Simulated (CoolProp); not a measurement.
R1234yf at 298.15 K and 0.049 MPa is compressed adiabatically to 0.374 MPa with isentropic efficiency 0.75. Each further row changes one setting.

Computed with CoolProp (reference Helmholtz-energy equation of state, Lemmon 2022).

| case | work (kJ/kg) | final temperature (K) | final density (kg/m³) |
|---|---|---|---|
| as stated | [?] | 366.8 | [?] |
| efficiency 1 | [?] | [?] | 15.3 |
| efficiency 0.65 | [?] | [?] | 14.2 |

Problem. Complete the blanks.

Solution. 
- as stated, work (kJ/kg): 62.5
- as stated, final density (kg/m³): 14.6
- efficiency 1, work (kJ/kg): 46.9
- efficiency 1, final temperature (K): 351.6
- efficiency 0.65, work (kJ/kg): 72.1
- efficiency 0.65, final temperature (K): 376.0
